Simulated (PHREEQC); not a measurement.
Part of a PHREEQC output (Pitzer model, pitzer.dat) (species under 1e-09 mol/kgw left out):

```
Initial solution 1.

-----------------------------Solution composition------------------------------

	Elements           Molality       Moles

	B                 4.600e-02   4.600e-02
	C(4)              8.097e-01   8.097e-01  Equilibrium with CO2(g)
	K                 1.450e+00   1.450e+00
	Na                2.300e-02   2.300e-02

----------------------------Description of solution----------------------------

                                       pH  =  10.224      Charge balance
                                       pe  =   4.000
    Specific Conductance (µS/cm,  25°C)  = 85134
                        Density (g/cm³)  =   1.08202
                               Volume (L)  =   1.02546
                        Activity of water  =   0.967
                 Ionic strength (mol/kgw)  =   2.094e+00
                       Mass of water (kg)  =   1.000e+00
                 Total alkalinity (eq/kg)  =   1.473e+00
                       Total CO2 (mol/kg)  =   8.097e-01
                       Temperature (°C)  =  25.00
                  Electrical balance (eq)  =  -3.480e-11
 Percent error, 100*(Cat-|An|)/(Cat+|An|)  =  -0.00
                               Iterations  =  16
                         Gamma iterations  =   4
                      Osmotic coefficient  =   0.80435
                         Density of water  =   0.99704
                                  Total H  = 1.113814e+02
                                  Total O  = 5.811568e+01

----------------------------Distribution of species----------------------------

                                                    MacInnes  MacInnes
                                MacInnes       Log       Log       Log    mole V
   Species          Molality    Activity  Molality  Activity     Gamma  cm³/mol

   OH-             1.855e-04   1.639e-04    -3.732    -3.785    -0.054     -0.49
   H2O             5.551e+01   9.668e-01     1.744    -0.015     0.000     18.07
B             4.600e-02
   B(OH)4-         4.219e-02   2.253e-02    -1.375    -1.647    -0.273     (0)
   B(OH)3          3.637e-03   2.413e-03    -2.439    -2.618    -0.178     39.23
   B3O3(OH)4-      2.554e-05   7.459e-06    -4.593    -5.127    -0.535     (0)
   B4O5(OH)4-2     2.327e-05   7.722e-07    -4.633    -6.112    -1.479     (0)
C(4)          8.097e-01
   CO3-2           6.208e-01   7.661e-02    -0.207    -1.116    -0.909      2.77
   HCO3-           1.889e-01   9.992e-02    -0.724    -1.000    -0.277     29.55
   CO2             1.164e-05   1.355e-05    -4.934    -4.868     0.066     34.43
K             1.450e+00
   K+              1.450e+00   7.411e-01     0.161    -0.130    -0.292     10.38
Na            2.300e-02
   Na+             2.300e-02   9.685e-03    -1.638    -2.014    -0.376      0.18

------------------------------Saturation indices-------------------------------

  Phase               SI** log IAP   log K(298 K,   1 atm)

  Borax            -6.59      5.88   12.46  Na2(B4O5(OH)4):8H2O
  Boric_acid,s     -2.59     -2.62   -0.03  B(OH)3
  CO2(g)           -3.40     -4.87   -1.47  CO2	 Pressure   0.0 atm, phi 1.000
  H2O(g)           -1.52     -0.01    1.50  H2O
  K2B4O7:4H2O      -4.17      9.73   13.91  K2B4O7:4H2O
  Kalicinite       -1.53    -11.47   -9.94  KHCO3
  KB5O8:4H2O       -7.62     -2.95    4.67  KB5O8:4H2O
  NaB5O8:5H2O     -10.74     -4.85    5.89  NaB5O8:5H2O
  NaBO2:4H2O       -4.02      5.55    9.57  NaBO2:4H2O
  Nahcolite        -2.61    -13.35  -10.74  NaHCO3
  Natron           -4.47     -5.29   -0.82  Na2CO3:10H2O
  Trona            -7.14    -18.53  -11.38  Na3H(CO3)2:2H2O

**For a gas, SI = log10(fugacity). Fugacity = pressure * phi / 1 atm.
  For ideal gases, phi = 1.
```

Question: What share of the B does its main species hold, and what mean charge does dissolved B carry?

Answer: B(OH)4- holds 92 % of the B; over all its species the charge per B is -0.92.

This is a speciation only: nothing precipitates in the calculation. In brines, pH and single-ion activities rest on the MacInnes convention. Rows of some solids may be left out of the saturation table. The pe isn't typed and stays at its default of 4, so the indices of metals, sulfur and redox gases mean little.
